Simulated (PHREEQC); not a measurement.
PHREEQC input (ion-association model, phreeqc.dat):

```
SOLUTION_MASTER_SPECIES
  Tma  Tma+  0  Tma  74.145  # tetramethylammonium, taken as a free cation
SOLUTION_SPECIES
  Tma+ = Tma+
    -log_k 0
    -gamma 4.0 0
SOLUTION 1
  temp 25
  units mol/kgw
  pH 7 charge
  C(4) 0.190031
  Na 0.38
  F 0.001
  Tma 0.02
END
```

Output:

```
Initial solution 1.

-----------------------------Solution composition------------------------------

	Elements           Molality       Moles

	C(4)              1.900e-01   1.900e-01
	F                 1.000e-03   1.000e-03
	Na                3.800e-01   3.800e-01
	Tma               2.000e-02   2.000e-02

----------------------------Description of solution----------------------------

                                       pH  =  12.104      Charge balance
                                       pe  =   4.000
    Specific Conductance (µS/cm,  25°C)  = 21212
                        Density (g/cm³)  =   1.01931
                               Volume (L)  =   1.00261
                        Activity of water  =   0.991
                 Ionic strength (mol/kgw)  =   3.775e-01
                       Mass of water (kg)  =   1.000e+00
                 Total alkalinity (eq/kg)  =   3.990e-01
                       Total CO2 (mol/kg)  =   1.900e-01
                       Temperature (°C)  =  25.00
                  Electrical balance (eq)  =   1.211e-12
 Percent error, 100*(Cat-|An|)/(Cat+|An|)  =   0.00
                               Iterations  =  10
                                  Total H  = 1.110324e+02
                                  Total O  = 5.609578e+01

----------------------------Distribution of species----------------------------

                                               Log       Log       Log    mole V
   Species          Molality    Activity  Molality  Activity     Gamma  cm³/mol

   OH-             1.947e-02   1.276e-02    -1.711    -1.894    -0.184     -3.15
   H+              1.016e-12   7.866e-13   -11.993   -12.104    -0.111      0.00
   H2O             5.551e+01   9.914e-01     1.744    -0.004     0.000     18.07
C(4)          1.900e-01
   NaCO3-          1.060e-01   7.742e-02    -0.975    -1.111    -0.136      1.29
   CO3-2           8.353e-02   2.099e-02    -1.078    -1.678    -0.600     -2.89
   HCO3-           4.973e-04   3.521e-04    -3.303    -3.453    -0.150     26.10
   NaHCO3          3.595e-05   3.921e-05    -4.444    -4.407     0.038      1.80
   CO2             5.758e-10   6.281e-10    -9.240    -9.202     0.038     34.43
   (CO2)2          6.639e-21   7.242e-21   -20.178   -20.140     0.038     68.87
F             1.000e-03
   F-              9.359e-04   6.132e-04    -3.029    -3.212    -0.184     -0.77
   NaF             6.406e-05   6.988e-05    -4.193    -4.156     0.038      7.26
   HF              6.632e-13   7.234e-13   -12.178   -12.141     0.038     12.50
   HF2-            2.330e-15   1.702e-15   -14.633   -14.769    -0.136     22.61
H(0)          8.031e-36
   H2              4.016e-36   4.380e-36   -35.396   -35.359     0.038     28.61
Na            3.800e-01
   Na+             2.739e-01   1.980e-01    -0.562    -0.703    -0.141     -0.74
   NaCO3-          1.060e-01   7.742e-02    -0.975    -1.111    -0.136      1.29
   NaF             6.406e-05   6.988e-05    -4.193    -4.156     0.038      7.26
   NaHCO3          3.595e-05   3.921e-05    -4.444    -4.407     0.038      1.80
   NaOH            2.316e-13   2.526e-13   -12.635   -12.597     0.038     (0)
O(0)          3.916e-22
   O2              1.958e-22   2.136e-22   -21.708   -21.670     0.038     30.40
Tma           2.000e-02
   Tma+            2.000e-02   1.342e-02    -1.699    -1.872    -0.173     (0)

------------------------------Saturation indices-------------------------------

  Phase               SI** log IAP   log K(298 K,   1 atm)

  CO2(g)           -7.73     -9.20   -1.47  CO2
  H2(g)           -32.26    -35.36   -3.10  H2
  H2O(g)           -1.51     -0.00    1.50  H2O
  O2(g)           -18.78    -21.67   -2.89  O2

**For a gas, SI = log10(fugacity). Fugacity = pressure * phi / 1 atm.
  For ideal gases, phi = 1.
```

Precipitation was switched off in this run. (CH3)4N+ isn't in the database: it is added as a free cation with an ion size of 4 Å. Rows of some solids may be left out of the saturation table. The pe isn't typed and stays at its default of 4, so the indices of metals, sulfur and redox gases mean little. The printed conductance leaves out ions that have no diffusion coefficient in the database.
